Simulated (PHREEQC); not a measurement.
PHREEQC input (ion-association model, wateq4f.dat):

```
SOLUTION_SPECIES
  PO4-3 + 3H+ = H3PO4  # constants of phreeqc.dat
    -log_k 21.721
    -delta_h -10.1 kJ
SOLUTION 1
  temp 9.7
  units mol/kgw
  pH 7 charge
  P 0.0016
  K 0.0016
  Na 0.2
  Si 3.8e-07
END
```

Output (species under 1e-08 mol/kgw left out):

```
Initial solution 1.

-----------------------------Solution composition------------------------------

	Elements           Molality       Moles

	K                 1.600e-03   1.600e-03
	Na                2.000e-01   2.000e-01
	P                 1.600e-03   1.600e-03
	Si                3.800e-07   3.800e-07

----------------------------Description of solution----------------------------

                                       pH  =  13.694      Charge balance
                                       pe  =   4.000
                        Activity of water  =   0.993
                 Ionic strength (mol/kgw)  =   2.063e-01
                       Mass of water (kg)  =   1.000e+00
                 Total alkalinity (eq/kg)  =   2.000e-01
                       Temperature (°C)  =   9.70
                  Electrical balance (eq)  =  -2.923e-11
 Percent error, 100*(Cat-|An|)/(Cat+|An|)  =  -0.00
                               Iterations  =  13
                                  Total H  = 1.112093e+02
                                  Total O  = 5.570944e+01

----------------------------Distribution of species----------------------------

                                               Log       Log       Log    mole V
   Species          Molality    Activity  Molality  Activity     Gamma  cm³/mol

   OH-             1.968e-01   1.397e-01    -0.706    -0.855    -0.149     (0)
   H2O             5.551e+01   9.932e-01     1.744    -0.003     0.000     18.02
K             1.600e-03
   K+              1.600e-03   1.144e-03    -2.796    -2.942    -0.146     (0)
   KHPO4-          1.972e-08   1.477e-08    -7.705    -7.831    -0.126     (0)
Na            2.000e-01
   Na+             2.000e-01   1.495e-01    -0.699    -0.825    -0.126     (0)
   NaHPO4-         2.577e-06   1.930e-06    -5.589    -5.714    -0.126     (0)
P             1.600e-03
   PO4-3           1.576e-03   1.068e-04    -2.803    -3.971    -1.169     (0)
   HPO4-2          2.190e-05   6.622e-06    -4.660    -5.179    -0.519     (0)
   NaHPO4-         2.577e-06   1.930e-06    -5.589    -5.714    -0.126     (0)
   KHPO4-          1.972e-08   1.477e-08    -7.705    -7.831    -0.126     (0)
Si            3.800e-07
   H2SiO4-2        2.740e-07   8.617e-08    -6.562    -7.065    -0.502     (0)
   H3SiO4-         1.060e-07   7.644e-08    -6.975    -7.117    -0.142     (0)

------------------------------Saturation indices-------------------------------

  Phase               SI** log IAP   log K(282 K,   1 atm)

  Chalcedony       -6.98    -10.72   -3.74  SiO2
  Cristobalite     -6.91    -10.72   -3.81  SiO2
  H2(g)           -35.39    -38.47   -3.08  H2
  H2O(g)           -1.93     -0.00    1.93  H2O
  O2(g)           -17.89    -20.66   -2.76  O2
  Quartz           -6.50    -10.72   -4.22  SiO2
  Silicagel        -7.52    -10.72   -3.19  SiO2
  SiO2(a)          -7.87    -10.72   -2.84  SiO2

**For a gas, SI = log10(fugacity). Fugacity = pressure * phi / 1 atm.
  For ideal gases, phi = 1.
```

This is a speciation only: nothing precipitates in the calculation. Complexes and solids missing from the database can't appear. H3PO4, which wateq4f.dat lacks, is added to it with the constant of phreeqc.dat. Constants without temperature data keep their 25 °C values here. Rows of some solids may be left out of the saturation table. The pe isn't typed and stays at its default of 4, so the indices of metals, sulfur and redox gases mean little. Solids whose constants lack an enthalpy keep their 25 °C log K in the table.
